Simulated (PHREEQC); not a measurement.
Part of a PHREEQC output (ion-association model, phreeqc.dat) (species under 1e-09 mol/kgw left out):

```
Initial solution 1.

-----------------------------Solution composition------------------------------

	Elements           Molality       Moles

	Br                1.600e-02   1.600e-02
	Cl                1.965e-03   1.965e-03
	Fe(3)             5.500e-05   5.500e-05
	K                 1.600e-02   1.600e-02
	Tma               1.800e-03   1.800e-03

----------------------------Description of solution----------------------------

                                       pH  =   4.114      Charge balance
                                       pe  =   4.000
    Specific Conductance (µS/cm,   8°C)  = 1508
                        Density (g/cm³)  =   1.00142
                               Volume (L)  =   1.00070
                        Activity of water  =   0.999
                 Ionic strength (mol/kgw)  =   1.799e-02
                       Mass of water (kg)  =   1.000e+00
                 Total alkalinity (eq/kg)  =  -1.100e-04
                       Temperature (°C)  =   8.00
                  Electrical balance (eq)  =  -1.128e-17
 Percent error, 100*(Cat-|An|)/(Cat+|An|)  =  -0.00
                               Iterations  =   7
                                  Total H  = 1.110126e+02
                                  Total O  = 5.550630e+01

----------------------------Distribution of species----------------------------

                                               Log       Log       Log    mole V
   Species          Molality    Activity  Molality  Activity     Gamma  cm³/mol

   H+              8.585e-05   7.690e-05    -4.066    -4.114    -0.048      0.00
   H2O             5.551e+01   9.994e-01     1.744    -0.000     0.000     18.02
Br            1.600e-02
   Br-             1.600e-02   1.397e-02    -1.796    -1.855    -0.059     23.46
Cl            1.965e-03
   Cl-             1.965e-03   1.723e-03    -2.707    -2.764    -0.057     17.30
   FeCl+2          2.180e-08   1.318e-08    -7.661    -7.880    -0.219     (0)
Fe(3)         5.500e-05
   Fe(OH)2+        3.203e-05   2.829e-05    -4.494    -4.548    -0.054     (0)
   FeOH+2          2.155e-05   1.303e-05    -4.667    -4.885    -0.219     (0)
   Fe+3            1.208e-06   4.487e-07    -5.918    -6.348    -0.430     (0)
   Fe2(OH)2+4      7.579e-08   9.620e-09    -7.120    -8.017    -0.896     (0)
   FeCl+2          2.180e-08   1.318e-08    -7.661    -7.880    -0.219     (0)
   Fe(OH)3         2.150e-08   2.159e-08    -7.668    -7.666     0.002     (0)
   Fe3(OH)4+5      7.550e-09   3.001e-10    -8.122    -9.523    -1.401     (0)
K             1.600e-02
   K+              1.600e-02   1.402e-02    -1.796    -1.853    -0.057      8.36
Tma           1.800e-03
   Tma+            1.800e-03   1.580e-03    -2.745    -2.801    -0.057     (0)

------------------------------Saturation indices-------------------------------

  Phase               SI** log IAP   log K(281 K,   1 atm)

  Fe(OH)3(a)        1.10      5.99    4.89  Fe(OH)3
  Goethite          6.35      5.99   -0.36  FeOOH
  H2(g)           -16.25    -19.30   -3.05  H2
  H2O(g)           -1.97     -0.00    1.97  H2O
  Hematite         14.63     11.99   -2.64  Fe2O3
  O2(g)           -56.85    -59.60   -2.75  O2
  Sylvite          -5.43     -4.62    0.81  KCl

**For a gas, SI = log10(fugacity). Fugacity = pressure * phi / 1 atm.
  For ideal gases, phi = 1.
```

Q: What share of the Fe does its main species hold, and what mean charge does dissolved Fe carry?

A: Fe(OH)2+ holds 58 % of the Fe; over all its species the charge per Fe is 1.44.

No solid was allowed to form. Saturation is exceeded, for instance for Hematite (slow to form), Goethite (slow to form); the values hold only as long as no solid forms. Species that the database lacks are ignored. (CH3)4N+ isn't in the database: it is added as a free cation with an ion size of 4 Å. Away from 25 °C the constants follow the database's enthalpies or fits; those with neither stay at their 25 °C values. Rows of some solids may be left out of the saturation table. The pe isn't typed and stays at its default of 4, so the indices of metals, sulfur and redox gases mean little. The printed conductance leaves out ions that have no diffusion coefficient in the database. Solids whose constants lack an enthalpy keep their 25 °C log K in the table.
